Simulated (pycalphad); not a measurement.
Mg-Y solution, phase liquid, at 1250 K; mixing quantities and activities refer to the pure elements in the same phase at that temperature, stable or not. Over part of the range this solution is metastable.

Computed with pycalphad from the COST 507 light-alloy database (1999), at 1 atm. The database dates from 1999; later assessments differ in places, in temperatures and in the compounds included.

```json
[
 {"x(Y)": "0.02", "ΔH mix (kJ/mol)": "-0.87", "ΔG mix (kJ/mol)": "-1.71", "excess S (J/mol/K)": "-0.14", "a(Mg)": "0.978", "a(Y)": "0.000830"},
 {"x(Y)": "0.05", "ΔH mix (kJ/mol)": "-2.05", "ΔG mix (kJ/mol)": "-3.68", "excess S (J/mol/K)": "-0.34", "a(Mg)": "0.936", "a(Y)": "0.00295"},
 {"x(Y)": "0.1", "ΔH mix (kJ/mol)": "-3.71", "ΔG mix (kJ/mol)": "-6.31", "excess S (J/mol/K)": "-0.62", "a(Mg)": "0.850", "a(Y)": "0.00999"},
 {"x(Y)": "0.2", "ΔH mix (kJ/mol)": "-5.97", "ΔG mix (kJ/mol)": "-9.93", "excess S (J/mol/K)": "-1.00", "a(Mg)": "0.650", "a(Y)": "0.0471"},
 {"x(Y)": "0.3", "ΔH mix (kJ/mol)": "-7.03", "ΔG mix (kJ/mol)": "-11.92", "excess S (J/mol/K)": "-1.17", "a(Mg)": "0.463", "a(Y)": "0.132"},
 {"x(Y)": "0.4", "ΔH mix (kJ/mol)": "(withheld)", "ΔG mix (kJ/mol)": "(withheld)", "excess S (J/mol/K)": "-1.19", "a(Mg)": "(withheld)", "a(Y)": "(withheld)"},
 {"x(Y)": "0.5", "ΔH mix (kJ/mol)": "(withheld)", "ΔG mix (kJ/mol)": "(withheld)", "excess S (J/mol/K)": "-1.08", "a(Mg)": "(withheld)", "a(Y)": "(withheld)"},
 {"x(Y)": "0.6", "ΔH mix (kJ/mol)": "-5.27", "ΔG mix (kJ/mol)": "-11.17", "excess S (J/mol/K)": "-0.88", "a(Mg)": "0.144", "a(Y)": "0.608"},
 {"x(Y)": "0.7", "ΔH mix (kJ/mol)": "-3.80", "ΔG mix (kJ/mol)": "-9.36", "excess S (J/mol/K)": "-0.63", "a(Mg)": "0.0992", "a(Y)": "0.744"},
 {"x(Y)": "0.8", "ΔH mix (kJ/mol)": "-2.28", "ΔG mix (kJ/mol)": "-7.01", "excess S (J/mol/K)": "-0.38", "a(Mg)": "0.0686", "a(Y)": "0.841"},
 {"x(Y)": "0.9", "ΔH mix (kJ/mol)": "-0.94", "ΔG mix (kJ/mol)": "-4.12", "excess S (J/mol/K)": "-0.16", "a(Mg)": "0.0415", "a(Y)": "0.917"},
 {"x(Y)": "0.95", "ΔH mix (kJ/mol)": "-0.40", "ΔG mix (kJ/mol)": "-2.38", "excess S (J/mol/K)": "-0.07", "a(Mg)": "0.0244", "a(Y)": "0.955"},
 {"x(Y)": "0.98", "ΔH mix (kJ/mol)": "-0.14", "ΔG mix (kJ/mol)": "-1.13", "excess S (J/mol/K)": "-0.02", "a(Mg)": "0.0110", "a(Y)": "0.981"}
]
```

**Question.** Fill in the missing entries.

**Answer.** 
- 0.4, ΔH mix (kJ/mol): -7.12
- 0.4, ΔG mix (kJ/mol): -12.63
- 0.4, a(Mg): 0.316
- 0.4, a(Y): 0.271
- 0.5, ΔH mix (kJ/mol): -6.45
- 0.5, ΔG mix (kJ/mol): -12.31
- 0.5, a(Mg): 0.212
- 0.5, a(Y): 0.441
